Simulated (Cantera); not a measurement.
Standard-state values (1 bar) from the NASA 1993 polynomials, evaluated with Cantera. Values are per mole of reaction as written; species without (g) are pure solids or liquids, kept so even where they would boil at 1 bar. NbO: taken at fixed stoichiometry.

Between 1323 and 2823 K, where is each reaction favourable under standard conditions?
- NbO + H₂(g) ⇌ Nb + H₂O(g)


- NbO + H₂(g) ⇌ Nb + H₂O(g): ΔG° is 126 kJ at 1323 K and 112 kJ at 2823 K; it stays positive (K < 1). ΔH° is 94 kJ and ΔS° -6 J/K at 2823 K.
